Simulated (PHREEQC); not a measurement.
Make-up at 25 °C: 0.005 mol HF, 0.00011 mol (CH3)4NF, 0.09 mol (NH4)2SiF6 and 0.00038 mol H3PO4 per kg of water. It is in equilibrium with CO2 at log p = 0 (atm). Otherwise closed; pH follows from the charge balance.

Computed with PHREEQC (ion-association model, phreeqc.dat).

```json
{
  "pH": "2.76",
  "ionic_strength": "0.272 mol/kgw",
  "density": "1.006 g/cm³",
  "total_alkalinity": "-365 meq/kg"
}
```

```json
[
 {"species": "NH4+", "molality": "0.180", "activity": "0.117", "log γ": "-0.186"},
 {"species": "SiF6-2", "molality": "0.0899", "activity": "0.0240", "log γ": "-0.573"},
 {"species": "CO2", "molality": "0.0318", "activity": "0.0338", "log γ": "0.027"},
 {"species": "HF", "molality": "0.00367", "activity": "0.00391", "log γ": "0.027"},
 {"species": "F-", "molality": "0.00221", "activity": "0.00151", "log γ": "-0.166"},
 {"species": "H+", "molality": "0.00219", "activity": "0.00172", "log γ": "-0.105"},
 {"species": "H2PO4-", "molality": "0.000324", "activity": "0.000236", "log γ": "-0.138"},
 {"species": "H4SiO4", "molality": "0.000139", "activity": "0.000148", "log γ": "0.027"},
 {"species": "(CH3)4N+", "molality": "0.000110", "activity": "7.65e-5", "log γ": "-0.158"},
 {"species": "H3PO4", "molality": "5.62e-5", "activity": "5.98e-5", "log γ": "0.027"},
 {"species": "HF2-", "molality": "3.08e-5", "activity": "2.26e-5", "log γ": "-0.133"},
 {"species": "(CO2)2", "molality": "1.97e-5", "activity": "2.10e-5", "log γ": "0.027"},
 {"species": "HCO3-", "molality": "1.19e-5", "activity": "8.69e-6", "log γ": "-0.138"},
 {"species": "NH3", "molality": "3.64e-8", "activity": "3.87e-8", "log γ": "0.027"}
]
```

No solid was allowed to form. The solution is supersaturated, for example in Quartz (slow to form), so a real one may precipitate; this is no full list. Carbamate, which ammonia and carbonate form, is missing from the database. (CH3)4N+ isn't in the database: it is added as a free cation with an ion size of 4 Å. SiF6-2 is the database's only silicon fluoride.
